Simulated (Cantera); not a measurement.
A closed system holds: 1 mol SiC, 0.031 mol H₂O, 88 mol N₂.

Cantera equilibrium calculation (NASA polynomials, part measured and part estimated; ideal gas, pure solids and liquids). Candidate condensed phases: C, C₆H₆, C₇H₈, C₈H₁₈, H₂O, Si, SiC, SiO₂, Si₂N₂O, Si₃N₄; 151 gas species. N₂ is the only nitrogen source here; it is nearly inert below about 1500 K, so the nitride shown seldom forms there in practice. Mutual solubility and eutectic melting of coexisting phases are not modelled. Equilibrium is a limit: real reactors are often held back by kinetics, nucleation or transport.

Stable condensed phases, one row left out:

```
T in K \ P in Pa
            0.10     1.5      22     320    4600   68000 1000000
   2000        A       A       A       B       C       D       D
   1950        A       A       B       C       C       D       E
   1900        A       A       B       C       C       D       E
   1800        A       B       C       C       C       D       E
   1750        A       B       C       C       D       D       E
   1700        B       B       C       C       D       D       E
   1650        B       C       C       C       D       E       F
   1600        B       C       C       C       D       E       F
   1550        C       C       C       D       D       F       F
   1500        C       C       C       D       D       F       F
   1450        C       C       C       G       F       F       F
   1400        C       C       H       H       F       F       F
```

A: C; B: C + SiC; C: SiC; D: SiC + Si₃N₄; E: C + Si₃N₄; F: C + Si₂N₂O + Si₃N₄; G: SiC + Si₂N₂O + Si₃N₄; H: SiC + Si₂N₂O.

Problem. Give the row for 1850 K.

Solution. 0.10: C; 1.5: C; 22: C + SiC; 320: SiC; 4600: SiC; 68000: SiC + Si₃N₄; 1000000: C + Si₃N₄.
